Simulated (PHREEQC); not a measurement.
Solution (20 °C): 0.11 mol HF, 0.022 mol (CH3)4NF, 1.2e-06 mol H4SiO4 and 8.7e-05 mol H3PO4 per kg of water. Closed to the air; pH follows from the charge balance.

The numbers come from PHREEQC with the ion-association model, wateq4f.dat.

| quantity | before | after |
|---|---|---|
| pH | 2.52 | 1.32 |
| HF (mol/kgw) | 0.0704 | 0.0842 |
| F- (mol/kgw) | 0.0201 | 0.00168 |
| H2F2 (mol/kgw) | 0.0155 | 0.0225 |
| HF2- (mol/kgw) | 0.00524 | 0.000529 |
| SI of Quartz (SiO2) | -11.83 | -10.06 |

Question: Name the change that produced these shifts.
(A) (CH3)4NF from 0.022 to 0.033 mol/kgw
(B) temperature from 20 to 70 °C
(C) 0.06 mol/kgw Na2SO4 added
(D) 0.077 mol/kgw HCl added
(E) diluted 100-fold with water

Answer: D, 0.077 mol/kgw HCl added

This is a speciation only: nothing precipitates in the calculation. (CH3)4N+ isn't in the database: it is added as a free cation with an ion size of 4 Å. wateq4f.dat counts part of the HF as a dimer, H2F2, which phreeqc.dat doesn't know; its constant is uncertain. H3PO4, which wateq4f.dat lacks, is added to it with the constant of phreeqc.dat. SiF6-2 is the database's only silicon fluoride.
